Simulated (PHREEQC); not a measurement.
PHREEQC input (ion-association model, phreeqc.dat):

```
SOLUTION 1
  temp 25
  units mol/kgw
  pH 7 charge
  F 0.12
  P 0.025
END
```

Output (species under 1e-12 mol/kgw left out):

```
Initial solution 1.

-----------------------------Solution composition------------------------------

	Elements           Molality       Moles

	F                 1.200e-01   1.200e-01
	P                 2.500e-02   2.500e-02

----------------------------Description of solution----------------------------

                                       pH  =   1.829      Charge balance
                                       pe  =   4.000
    Specific Conductance (µS/cm,  25°C)  = 5833
                        Density (g/cm³)  =   0.99941
                               Volume (L)  =   1.00545
                        Activity of water  =   0.997
                 Ionic strength (mol/kgw)  =   1.656e-02
                       Mass of water (kg)  =   1.000e+00
                 Total alkalinity (eq/kg)  =  -1.450e-01
                       Temperature (°C)  =  25.00
                  Electrical balance (eq)  =  -1.111e-12
 Percent error, 100*(Cat-|An|)/(Cat+|An|)  =  -0.00
                               Iterations  =   9
                                  Total H  = 1.112074e+02
                                  Total O  = 5.560622e+01

----------------------------Distribution of species----------------------------

                                               Log       Log       Log    mole V
   Species          Molality    Activity  Molality  Activity     Gamma  cm³/mol

   H+              1.656e-02   1.484e-02    -1.781    -1.829    -0.048      0.00
   H2O             5.551e+01   9.973e-01     1.744    -0.001     0.000     18.07
F             1.200e-01
   HF              1.096e-01   1.100e-01    -0.960    -0.958     0.002     12.50
   F-              5.639e-03   4.943e-03    -2.249    -2.306    -0.057     -1.22
   HF2-            2.372e-03   2.087e-03    -2.625    -2.680    -0.056     22.15
P             2.500e-02
   H3PO4           1.645e-02   1.652e-02    -1.784    -1.782     0.002     47.41
   H2PO4-          8.547e-03   7.558e-03    -2.068    -2.122    -0.053     33.32
   HPO4-2          5.208e-08   3.162e-08    -7.283    -7.500    -0.217      7.08

------------------------------Saturation indices-------------------------------

  Phase               SI** log IAP   log K(298 K,   1 atm)

  H2(g)           -11.71    -14.81   -3.10  H2
  H2O(g)           -1.50     -0.00    1.50  H2O
  O2(g)           -59.88    -62.77   -2.89  O2

**For a gas, SI = log10(fugacity). Fugacity = pressure * phi / 1 atm.
  For ideal gases, phi = 1.
```

This is a speciation only: nothing precipitates in the calculation. Complexes and solids missing from the database can't appear. Rows of some solids may be left out of the saturation table. The pe isn't typed and stays at its default of 4, so the indices of metals, sulfur and redox gases mean little. The printed conductance leaves out ions that have no diffusion coefficient in the database.
